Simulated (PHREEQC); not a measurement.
PHREEQC input (ion-association model, wateq4f.dat):

```
SOLUTION 1
  temp 20
  units mol/kgw
  pH 7 charge
  S(6) 0.4286
  Fe(2) 0.0046
  Mn(2) 0.35
END
```

Output (species under 1e-08 mol/kgw left out):

```
Initial solution 1.

-----------------------------Solution composition------------------------------

	Elements           Molality       Moles

	Fe(2)             4.600e-03   4.600e-03
	Mn(2)             3.500e-01   3.500e-01
	S(6)              4.286e-01   4.286e-01

----------------------------Description of solution----------------------------

                                       pH  =   1.538      Charge balance
                                       pe  =   4.000
                        Activity of water  =   0.989
                 Ionic strength (mol/kgw)  =   7.797e-01
                       Mass of water (kg)  =   1.000e+00
                 Total alkalinity (eq/kg)  =  -1.480e-01
                       Temperature (°C)  =  20.00
                  Electrical balance (eq)  =   3.331e-16
 Percent error, 100*(Cat-|An|)/(Cat+|An|)  =   0.00
                               Iterations  =  26
                                  Total H  = 1.111604e+02
                                  Total O  = 5.722062e+01

----------------------------Distribution of species----------------------------

                                               Log       Log       Log    mole V
   Species          Molality    Activity  Molality  Activity     Gamma  cm³/mol

   H+              3.852e-02   2.896e-02    -1.414    -1.538    -0.124      0.00
   H2O             5.551e+01   9.888e-01     1.744    -0.005     0.000     18.05
Fe(2)         4.600e-03
   Fe+2            2.217e-03   4.932e-04    -2.654    -3.307    -0.653     (0)
   FeSO4           1.839e-03   2.201e-03    -2.735    -2.657     0.078     (0)
   FeHSO4+         5.433e-04   4.132e-04    -3.265    -3.384    -0.119     (0)
Mn(2)         3.500e-01
   Mn+2            1.917e-01   4.263e-02    -0.717    -1.370    -0.653     (0)
   MnSO4           1.583e-01   1.895e-01    -0.800    -0.722     0.078     (0)
S(6)          4.286e-01
   SO4-2           1.589e-01   2.754e-02    -0.799    -1.560    -0.761     (0)
   MnSO4           1.583e-01   1.895e-01    -0.800    -0.722     0.078     (0)
   HSO4-           1.089e-01   6.969e-02    -0.963    -1.157    -0.194     (0)
   FeSO4           1.839e-03   2.201e-03    -2.735    -2.657     0.078     (0)
   FeHSO4+         5.433e-04   4.132e-04    -3.265    -3.384    -0.119     (0)

------------------------------Saturation indices-------------------------------

  Phase               SI** log IAP   log K(293 K,   1 atm)

  Birnessite      -30.83     12.77   43.60  MnO2
  H2(g)           -11.08    -14.20   -3.13  H2
  H2O(g)           -1.65     -0.00    1.64  H2O
  Hausmannite     -46.11     16.17   62.29  Mn3O4
  Manganite       -18.11      7.23   25.34  MnOOH
  Melanterite      -2.63     -4.90   -2.27  FeSO4:7H2O
  MnSO4            -5.79     -2.93    2.86  MnSO4
  Nsutite         -29.79     12.77   42.56  MnO2
  O2(g)           -62.77    -65.62   -2.85  O2
  Pyrochroite     -13.50      1.70   15.20  Mn(OH)2
  Pyrolusite      -29.42     12.77   42.19  MnO2

**For a gas, SI = log10(fugacity). Fugacity = pressure * phi / 1 atm.
  For ideal gases, phi = 1.
```

This is a speciation only: nothing precipitates in the calculation. Ionic strength above about 0.7 mol/kgw puts this run outside the model's range. Rows of some solids may be left out of the saturation table. The pe isn't typed and stays at its default of 4, so the indices of metals, sulfur and redox gases mean little.
